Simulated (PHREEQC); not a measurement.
Part of a PHREEQC output (ion-association model, phreeqc.dat) (species under 1e-09 mol/kgw left out):

```
Initial solution 1.

-----------------------------Solution composition------------------------------

	Elements           Molality       Moles

	B                 4.000e-06   4.000e-06
	Cl                1.900e-04   1.900e-04
	F                 1.681e-02   1.681e-02
	N(-3)             5.600e-03   5.600e-03
	Si                2.800e-03   2.800e-03

----------------------------Description of solution----------------------------

                                       pH  =   3.159      Charge balance
                                       pe  =   4.000
    Specific Conductance (µS/cm,  25°C)  = 731
                        Density (g/cm³)  =   0.99734
                               Volume (L)  =   1.00321
                        Activity of water  =   1.000
                 Ionic strength (mol/kgw)  =   8.641e-03
                       Mass of water (kg)  =   1.000e+00
                 Total alkalinity (eq/kg)  =  -1.140e-02
                       Temperature (°C)  =  25.00
                  Electrical balance (eq)  =  -7.398e-13
 Percent error, 100*(Cat-|An|)/(Cat+|An|)  =  -0.00
                               Iterations  =   7
                                  Total H  = 1.110391e+02
                                  Total O  = 5.550828e+01

----------------------------Distribution of species----------------------------

                                               Log       Log       Log    mole V
   Species          Molality    Activity  Molality  Activity     Gamma  cm³/mol

   H+              7.552e-04   6.932e-04    -3.122    -3.159    -0.037      0.00
   H2O             5.551e+01   9.998e-01     1.744    -0.000     0.000     18.07
B             4.000e-06
   H3BO3           2.783e-06   2.788e-06    -5.556    -5.555     0.001     39.23
   BF4-            8.249e-07   7.487e-07    -6.084    -6.126    -0.042     (0)
   BF3OH-          2.037e-07   1.849e-07    -6.691    -6.733    -0.042     (0)
   BF2(OH)2-       1.868e-07   1.696e-07    -6.729    -6.771    -0.042     (0)
   BF(OH)3-        1.754e-09   1.592e-09    -8.756    -8.798    -0.042     (0)
Cl            1.900e-04
   Cl-             1.900e-04   1.723e-04    -3.721    -3.764    -0.043     18.13
F             1.681e-02
   SiF6-2          2.286e-03   1.565e-03    -2.641    -2.805    -0.165     42.80
   F-              1.583e-03   1.434e-03    -2.801    -2.843    -0.043     -1.26
   HF              1.488e-03   1.491e-03    -2.827    -2.827     0.001     12.50
   HF2-            9.036e-06   8.202e-06    -5.044    -5.086    -0.042     22.12
   BF4-            8.249e-07   7.487e-07    -6.084    -6.126    -0.042     (0)
   BF3OH-          2.037e-07   1.849e-07    -6.691    -6.733    -0.042     (0)
   BF2(OH)2-       1.868e-07   1.696e-07    -6.729    -6.771    -0.042     (0)
   BF(OH)3-        1.754e-09   1.592e-09    -8.756    -8.798    -0.042     (0)
N(-3)         5.600e-03
   NH4+            5.600e-03   5.060e-03    -2.252    -2.296    -0.044     18.02
   NH3             4.151e-09   4.159e-09    -8.382    -8.381     0.001     24.42
Si            2.800e-03
   SiF6-2          2.286e-03   1.565e-03    -2.641    -2.805    -0.165     42.80
   H4SiO4          5.138e-04   5.148e-04    -3.289    -3.288     0.001     52.08

------------------------------Saturation indices-------------------------------

  Phase               SI** log IAP   log K(298 K,   1 atm)

  Chalcedony        0.26     -3.29   -3.55  SiO2
  H2(g)           -14.37    -17.47   -3.10  H2
  H2O(g)           -1.50     -0.00    1.50  H2O
  NH3(g)          -10.18     -8.38    1.80  NH3
  O2(g)           -54.55    -57.44   -2.89  O2
  Quartz            0.69     -3.29   -3.98  SiO2
  SiO2(a)          -0.58     -3.29   -2.71  SiO2

**For a gas, SI = log10(fugacity). Fugacity = pressure * phi / 1 atm.
  For ideal gases, phi = 1.
```

**Question.** What share of the Si does its main species hold, and what mean charge does dissolved Si carry?

**Answer.** SiF6-2 holds 82 % of the Si; over all its species the charge per Si is -1.63.

This is a speciation only: nothing precipitates in the calculation. The solution is supersaturated, for example in Quartz (slow to form), Chalcedony (slow to form), so a real one may precipitate; this is no full list. SiF6-2 is the database's only silicon fluoride. Real BF4- forms and hydrolyses slowly; the run takes it at equilibrium. Rows of some solids may be left out of the saturation table. The pe isn't typed and stays at its default of 4, so the indices of metals, sulfur and redox gases mean little. The printed conductance leaves out ions that have no diffusion coefficient in the database.
